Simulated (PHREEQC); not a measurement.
PHREEQC input (ion-association model, phreeqc.dat):

```
SOLUTION 1
  temp 7.4
  units mol/kgw
  pH 7 charge
  Cl 0.01505
  S(6) 0.02
  Cu(2) 0.02
  Mg 2.5e-05
END
```

Output (species under 1e-08 mol/kgw left out):

```
Initial solution 1.

-----------------------------Solution composition------------------------------

	Elements           Molality       Moles

	Cl                1.505e-02   1.505e-02
	Cu(2)             2.000e-02   2.000e-02
	Mg                2.500e-05   2.500e-05
	S(6)              2.000e-02   2.000e-02

----------------------------Description of solution----------------------------

                                       pH  =   2.022      Charge balance
                                       pe  =   4.000
    Specific Conductance (µS/cm,   7°C)  = 4406
                        Density (g/cm³)  =   1.00341
                               Volume (L)  =   1.00033
                        Activity of water  =   0.999
                 Ionic strength (mol/kgw)  =   6.541e-02
                       Mass of water (kg)  =   1.000e+00
                 Total alkalinity (eq/kg)  =  -1.500e-02
                       Temperature (°C)  =   7.40
                  Electrical balance (eq)  =   1.587e-11
 Percent error, 100*(Cat-|An|)/(Cat+|An|)  =   0.00
                               Iterations  =   8
                                  Total H  = 1.110274e+02
                                  Total O  = 5.558622e+01

----------------------------Distribution of species----------------------------

                                               Log       Log       Log    mole V
   Species          Molality    Activity  Molality  Activity     Gamma  cm³/mol

   H+              1.124e-02   9.516e-03    -1.949    -2.022    -0.072      0.00
   H2O             5.551e+01   9.990e-01     1.744    -0.000     0.000     18.02
Cl            1.505e-02
   Cl-             1.494e-02   1.197e-02    -1.826    -1.922    -0.096     17.36
   CuCl+           1.062e-04   8.529e-05    -3.974    -4.069    -0.095      6.89
   CuCl2           4.413e-07   4.480e-07    -6.355    -6.349     0.007      3.85
Cu(2)         2.000e-02
   Cu+2            1.441e-02   6.614e-03    -1.841    -2.180    -0.338    -26.11
   CuSO4           5.480e-03   5.564e-03    -2.261    -2.255     0.007     10.17
   CuCl+           1.062e-04   8.529e-05    -3.974    -4.069    -0.095      6.89
   CuCl2           4.413e-07   4.480e-07    -6.355    -6.349     0.007      3.85
Mg            2.500e-05
   Mg+2            1.909e-05   8.832e-06    -4.719    -5.054    -0.335    -20.64
   MgSO4           5.906e-06   5.995e-06    -5.229    -5.222     0.007      4.95
S(6)          2.000e-02
   SO4-2           1.076e-02   4.688e-03    -1.968    -2.329    -0.361     11.74
   CuSO4           5.480e-03   5.564e-03    -2.261    -2.255     0.007     10.17
   HSO4-           3.756e-03   3.044e-03    -2.425    -2.517    -0.091     38.73
   MgSO4           5.906e-06   5.995e-06    -5.229    -5.222     0.007      4.95

------------------------------Saturation indices-------------------------------

  Phase               SI** log IAP   log K(280 K,   1 atm)

  H2(g)           -12.07    -15.11   -3.04  H2
  H2O(g)           -1.99     -0.00    1.99  H2O
  O2(g)           -65.45    -68.19   -2.74  O2

**For a gas, SI = log10(fugacity). Fugacity = pressure * phi / 1 atm.
  For ideal gases, phi = 1.
```

This is a speciation only: nothing precipitates in the calculation. Away from 25 °C the constants follow the database's enthalpies or fits; those with neither stay at their 25 °C values. Rows of some solids may be left out of the saturation table. The pe isn't typed and stays at its default of 4, so the indices of metals, sulfur and redox gases mean little. Solids whose constants lack an enthalpy keep their 25 °C log K in the table.
